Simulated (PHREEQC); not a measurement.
0.13 g of hydrous ferric oxide (600 m²/g; 0.2 weak and 0.005 strong sites per Fe, Dzombak-Morel constants, diffuse double layer) in 1 kg of water with 0.1 mol/kgw of an inert sodium salt and 1.6e-06 mol/kgw NaAsO2, 4.2e-05 mol/kgw NaF and 5.2e-05 mol/kgw ZnSO4, at 25 °C; the pH is set by adding NaOH or the inert anion's acid. The system is closed to oxygen. No CO2 enters from the air. Precipitation was switched off in this run.

All values are PHREEQC results (ion-association model, wateq4f.dat), not measurements.

Q: Predict As sorbed (%), F sorbed (%) at pH = 3, 6, 8.25.

A: 
```
pH    As sorbed (%)  F sorbed (%)
----  -------------  ------------
3              34.7          26.7
6              97.7          16.3
8.25           97.6           0.8
```

The oxide is taken as insoluble; below pH 4 it would dissolve.
